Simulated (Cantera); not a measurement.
Input (Python, Cantera) and output of one run.

```python
import numpy as np
import cantera as ct

gas_names = [...]  # 136 gases of nasa_gas.yaml made of C, H, N, O
cond_names = """
    C(gr) C6H6(L) C7H8(L) C8H18(L),n-octa H2O(s) H2O(L)
""".split()


# ... load() reads the species with a 1 bar reference pressure and builds the phases ...
atoms = {
    'C2H2': {'C': 2, 'H': 2},
    'O2': {'O': 2},
    'N2': {'N': 2},
}
top_T = {'C(gr)': 4500}  # K; cautious upper limits of use, not melting points


# ... equilibrate(T, P, feed) seeds the gas with the atoms and calls Mixture.equilibrate('TP', solver="vcs", rtol=1e-11, max_steps=5000) ...
results = []
feed = {'C2H2': 1, 'O2': 0.083, 'N2': 27}  # mol
P = 17  # Pa
for T in [1698, 1773, 1848, 1923, 1998, 2073, 2148, 2223, 2298, 2373, 2448, 2523]:
    mix = equilibrate(T, P, feed)
    results.append((T, P, feed, dict(zip(mix.species_names, mix.species_moles))))
    x = sorted(zip(gas.X, gas.species_names), reverse=True)
    print(f"T = {T:g} K  P = {P:g} Pa  gas = {mix.phase_moles(0):.4g} mol")
    print("   x: " + "  ".join(f"{s} {v:.3e}" for v, s in x if v > 0.0001))
    print("   condensed (mol): " + ("  ".join(f"{mix.phase(i).name} {mix.phase_moles(i):.4g}"
          for i in range(1, mix.n_phases) if mix.phase_moles(i) > 1e-12) or "none"))
```

It prints:

```
T = 1698 K  P = 17 Pa  gas = 28.19 mol
   x: N2 9.573e-01  H2 3.410e-02  CO 5.888e-03  H 2.048e-03  HCN 6.546e-04
   condensed (mol): C(gr) 1.815
T = 1773 K  P = 17 Pa  gas = 28.22 mol
   x: N2 9.562e-01  H2 3.295e-02  CO 5.882e-03  H 3.961e-03  HCN 9.536e-04
   condensed (mol): C(gr) 1.806
T = 1848 K  P = 17 Pa  gas = 28.27 mol
   x: N2 9.545e-01  H2 3.109e-02  H 7.170e-03  CO 5.872e-03  HCN 1.328e-03
   condensed (mol): C(gr) 1.794
T = 1923 K  P = 17 Pa  gas = 28.34 mol
   x: N2 9.518e-01  H2 2.827e-02  H 1.215e-02  CO 5.858e-03  HCN 1.765e-03
   condensed (mol): C(gr) 1.78
T = 1998 K  P = 17 Pa  gas = 28.44 mol
   x: N2 9.482e-01  H2 2.437e-02  H 1.921e-02  CO 5.837e-03  HCN 2.224e-03  HNC 1.259e-04
   condensed (mol): C(gr) 1.765
T = 2073 K  P = 17 Pa  gas = 28.57 mol
   x: N2 9.436e-01  H 2.816e-02  H2 1.949e-02  CO 5.810e-03  HCN 2.638e-03  HNC 1.704e-04  CN 1.054e-04
   condensed (mol): C(gr) 1.749
T = 2148 K  P = 17 Pa  gas = 28.72 mol
   x: N2 9.385e-01  H 3.808e-02  H2 1.419e-02  CO 5.781e-03  HCN 2.925e-03  CN 2.531e-04  HNC 2.134e-04
   condensed (mol): C(gr) 1.734
T = 2223 K  P = 17 Pa  gas = 28.86 mol
   x: N2 9.336e-01  H 4.738e-02  H2 9.298e-03  CO 5.752e-03  HCN 3.023e-03  CN 5.721e-04  HNC 2.471e-04
   condensed (mol): C(gr) 1.718
T = 2298 K  P = 17 Pa  gas = 28.98 mol
   x: N2 9.294e-01  H 5.468e-02  CO 5.728e-03  H2 5.540e-03  HCN 2.931e-03  CN 1.226e-03  HNC 2.663e-04
   condensed (mol): C(gr) 1.693
T = 2373 K  P = 17 Pa  gas = 29.08 mol
   x: N2 9.255e-01  H 5.954e-02  CO 5.707e-03  H2 3.090e-03  HCN 2.709e-03  CN 2.501e-03  C3 3.633e-04  HNC 2.719e-04  C 1.555e-04
   condensed (mol): C(gr) 1.632
T = 2448 K  P = 17 Pa  gas = 29.2 mol
   x: N2 9.207e-01  H 6.238e-02  CO 5.684e-03  CN 4.879e-03  HCN 2.431e-03  H2 1.669e-03  C3 1.279e-03  C 4.717e-04  HNC 2.678e-04  C2 1.167e-04
   condensed (mol): C(gr) 1.474
T = 2523 K  P = 17 Pa  gas = 29.41 mol
   x: N2 9.121e-01  H 6.373e-02  CN 9.123e-03  CO 5.644e-03  C3 4.168e-03  HCN 2.141e-03  C 1.339e-03  H2 8.940e-04  C2 3.857e-04  HNC 2.573e-04
   condensed (mol): C(gr) 1.054
```

Method: chemical equilibrium by Gibbs-energy minimisation in Cantera with the NASA 1993 tables (ideal gas, pure condensed phases).
